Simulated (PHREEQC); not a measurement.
City or well water

A made-up water analysis in mmol/kgw, 25 °C, pH 6.62, pe 9.1:

| constituent | mmol/kgw |
|---|---|
| Na | 0.541 |
| K | 0.183 |
| Ca | 1.1 |
| Mg | 0.475 |
| Cl | 0.473 |
| S(6) | 0.11 |
| Alkalinity (meq/kgw) | 3.23 |
| Ba | 0.02 |

Cl is adjusted to close the charge balance.
Valence states are taken as typed.

Model: ion-association model, phreeqc.dat, run in PHREEQC.

No solid was allowed to form.

What specific conductance does the model give?

specific conductance 378 µS/cm.

In which forms is Ca present?

Ca+2 96 %, CaHCO3+ 2.9 %, CaSO4 0.9 % of the Ca.

Examples of supersaturated solids here: Barite. Others may be too.
